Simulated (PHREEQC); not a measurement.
0.02 mol of Quartz (SiO2) reacts with 1 kg of water at 40 °C by the database's rate law, with 0.52 m² per mol, salt factor 1. Oxygen alone is held at its pressure in air (log pO2 = -0.68). CO2 from the air is kept out. No other solid was allowed to form.

The numbers come from PHREEQC with the ion-association model, phreeqc.dat.

**Question.** Predict SI of Quartz at time (s) = 1270000, 5.05e7, 1.27e8.

**Answer.** 
```json
[
 {"time (s)": "1270000", "SI of Quartz": "-5.05"},
 {"time (s)": "5.05e7", "SI of Quartz": "-3.45"},
 {"time (s)": "1.27e8", "SI of Quartz": "-3.05"}
]
```

Away from 25 °C the constants follow the database's enthalpies or fits; those with neither stay at their 25 °C values.
